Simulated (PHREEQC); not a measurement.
Part of a PHREEQC output (ion-association model, phreeqc.dat) (species under 1e-09 mol/kgw left out):

```
Initial solution 1.

-----------------------------Solution composition------------------------------

	Elements           Molality       Moles

	F                 2.376e-01   2.376e-01
	N(-3)             1.920e-02   1.920e-02
	Si                9.600e-03   9.600e-03

----------------------------Description of solution----------------------------

                                       pH  =   1.873      Charge balance
                                       pe  =   4.000
    Specific Conductance (µS/cm,  25°C)  = 6501
                        Density (g/cm³)  =   0.99948
                               Volume (L)  =   1.00583
                        Activity of water  =   0.996
                 Ionic strength (mol/kgw)  =   4.442e-02
                       Mass of water (kg)  =   1.000e+00
                 Total alkalinity (eq/kg)  =  -2.184e-01
                       Temperature (°C)  =  25.00
                  Electrical balance (eq)  =  -2.687e-12
 Percent error, 100*(Cat-|An|)/(Cat+|An|)  =  -0.00
                               Iterations  =  14
                                  Total H  = 1.112692e+02
                                  Total O  = 5.550622e+01

----------------------------Distribution of species----------------------------

                                               Log       Log       Log    mole V
   Species          Molality    Activity  Molality  Activity     Gamma  cm³/mol

   H+              1.562e-02   1.341e-02    -1.806    -1.873    -0.066      0.00
   H2O             5.551e+01   9.963e-01     1.744    -0.002     0.000     18.07
F             2.376e-01
   HF              1.585e-01   1.601e-01    -0.800    -0.796     0.004     12.50
   F-              9.715e-03   7.960e-03    -2.013    -2.099    -0.087     -1.15
   SiF6-2          9.600e-03   4.601e-03    -2.018    -2.337    -0.319     43.25
   HF2-            5.906e-03   4.890e-03    -2.229    -2.311    -0.082     22.23
N(-3)         1.920e-02
   NH4+            1.920e-02   1.555e-02    -1.717    -1.808    -0.092     18.10
Si            9.600e-03
   SiF6-2          9.600e-03   4.601e-03    -2.018    -2.337    -0.319     43.25

------------------------------Saturation indices-------------------------------

  Phase               SI** log IAP   log K(298 K,   1 atm)

  Chalcedony       -8.88    -12.44   -3.55  SiO2
  H2(g)           -11.79    -14.90   -3.10  H2
  H2O(g)           -1.50     -0.00    1.50  H2O
  NH3(g)          -10.98     -9.18    1.80  NH3
  O2(g)           -59.70    -62.59   -2.89  O2
  Quartz           -8.46    -12.44   -3.98  SiO2
  SiO2(a)          -9.72    -12.44   -2.71  SiO2

**For a gas, SI = log10(fugacity). Fugacity = pressure * phi / 1 atm.
  For ideal gases, phi = 1.
```

**Question.** What share of the F does its main species hold, and what mean charge does dissolved F carry?

**Answer.** HF holds 67 % of the F; over all its species the charge per F is -0.15.

Precipitation was switched off in this run. Species that the database lacks are ignored. SiF6-2 is the database's only silicon fluoride. Rows of some solids may be left out of the saturation table. The pe isn't typed and stays at its default of 4, so the indices of metals, sulfur and redox gases mean little. The printed conductance leaves out ions that have no diffusion coefficient in the database.
